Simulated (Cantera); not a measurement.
A Cantera script and its output.

```python
import numpy as np
import cantera as ct

gas = ct.Solution("gri30.yaml")
gas.TPX = 925, 100000, {'C2H4': 0.002, 'O2': 0.0073, 'N2': 1}
reactor = ct.IdealGasConstPressureReactor(gas, energy="off", clone=False)
net = ct.ReactorNet([reactor])
net.rtol, net.atol = 1e-08, 1e-18
show = ['C2H4', 'O2', 'HCN', 'H', 'CO']
times = np.geomspace(1e-06, 40, 12)

steps = ct.SolutionArray(gas, extra=["t"])
rows = []
print(f"{'t/s':>10s}{'T/K':>9s}{'P/Pa':>11s}" + "".join(f"{s:>11s}" for s in show))
for t in times:
    while net.time < t:
        t_next = net.step()
        steps.append(gas.state, t=t_next)
    rows.append([np.interp(t, steps.t, y) for y in (steps.T, steps.P, *steps(*show).X.T)])
    print(f"{t:10.3e}{rows[-1][0]:9.1f}{rows[-1][1]:11.4g}" + "".join(f"{x:11.3e}" for x in rows[-1][2:]))
rate = np.gradient(steps.T, steps.t)
print("integrator steps:", len(steps.t))
if steps.T.max() > steps.T[0] + 200:
    print(f"time of steepest temperature rise: {steps.t[rate.argmax()]:.4e} s")
gas.TPX = 925, 100000, {'C2H4': 0.002, 'O2': 0.0073, 'N2': 1}
gas.equilibrate("TP")
print(f"equilibrium (TP): T = {gas.T:.1f} K  " + "  ".join(f"{s} {gas[s].X[0]:.3e}" for s in show))
```

Output:

```
       t/s      T/K       P/Pa       C2H4         O2        HCN          H         CO
 1.000e-06    925.0      1e+05  1.982e-03  7.233e-03  5.943e-37  1.043e-20  2.204e-21
 4.910e-06    925.0      1e+05  1.982e-03  7.233e-03  4.684e-36  5.156e-20  1.729e-20
 2.411e-05    925.0      1e+05  1.982e-03  7.233e-03  1.302e-34  2.034e-19  1.957e-19
 1.184e-04    925.0      1e+05  1.982e-03  7.233e-03  1.218e-33  6.179e-19  1.311e-18
 5.813e-04    925.0      1e+05  1.982e-03  7.233e-03  9.295e-33  9.054e-19  8.117e-18
 2.854e-03    925.0      1e+05  1.982e-03  7.233e-03  5.264e-32  9.563e-19  4.404e-17
 1.401e-02    925.0      1e+05  1.982e-03  7.233e-03  2.829e-31  1.080e-18  2.406e-16
 6.881e-02    925.0      1e+05  1.982e-03  7.233e-03  1.727e-30  1.504e-18  1.544e-15
 3.379e-01    925.0      1e+05  1.982e-03  7.233e-03  1.310e-29  2.654e-18  1.109e-14
 1.659e+00    925.0      1e+05  1.982e-03  7.233e-03  1.937e-28  1.263e-17  1.194e-13
 8.146e+00    925.0      1e+05  1.982e-03  7.233e-03  6.608e-26  2.628e-15  3.243e-11
 4.000e+01    925.0      1e+05  6.784e-14  1.946e-03  9.273e-13  9.322e-09  1.299e-03
integrator steps: 1903
equilibrium (TP): T = 925.0 K  C2H4 5.766e-75  O2 1.287e-03  HCN 3.140e-34  H 2.443e-16  CO 4.295e-13
```

Cantera simulation using GRI-Mech 3.0 (53 species, 325 reactions); the numbers are that mechanism's predictions, not measurements. GRI-Mech 3.0 was tuned for natural gas; its chemistry of ethylene as a main component is partial and can be far from experiment. Below about 1000 K GRI-Mech 3.0 lacks low-temperature oxidation paths.
